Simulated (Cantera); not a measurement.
## Gas-phase reforming

An isothermal, constant-pressure homogeneous reactor starts with 71.3 % CH4, 24.9 % H2O, 3.63 % H2, 0.157 % N2, at 1425 K and 5.00 bar.

Detailed kinetics in Cantera: GRI-Mech 3.0 (53 species, 325 reactions). GRI-Mech 3.0 stops at C3 and has no aromatics, soot or wall deposition, so with more carbon than oxygen in the feed, carbon stays in small species such as C2H2 where larger ones or solid carbon would form.

```
t (s)     x CH4   x H2O    x H2  x H2O2   x CH2O
--------  -----  ------  ------  ------  -------
0.000400  0.712   0.249  0.0365  <1e-12  1.50e-8
0.00101   0.712   0.249  0.0367  <1e-12  5.03e-8
0.00256   0.711   0.249  0.0373  <1e-12  1.74e-7
0.00649   0.708   0.249  0.0392  <1e-12  5.08e-7
0.0164    0.700   0.248  0.0454  <1e-12  8.14e-7
0.0416    0.677   0.246  0.0633  <1e-12  7.80e-7
0.105     0.624   0.239   0.107  <1e-12  6.36e-7
0.266     0.528   0.226   0.185  <1e-12  4.71e-7
0.674     0.415   0.211   0.276  <1e-12  3.76e-7
1.71      0.383   0.201   0.306  <1e-12  3.46e-7
4.32      0.384   0.186   0.318  <1e-12  3.10e-7
10.9      0.383   0.158   0.341  <1e-12  2.54e-7
27.7      0.375   0.120   0.379  <1e-12  1.97e-7
70.0      0.354  0.0782   0.428  <1e-12  1.67e-7
```
x: mole fraction; the columns are a selection and need not sum to one.

Equilibrium at this temperature and pressure: CH4 0.276, H2O 2.69e-5, H2 0.546, H2O2 <1e-12, CH2O 2.00e-7 (gas phase only).
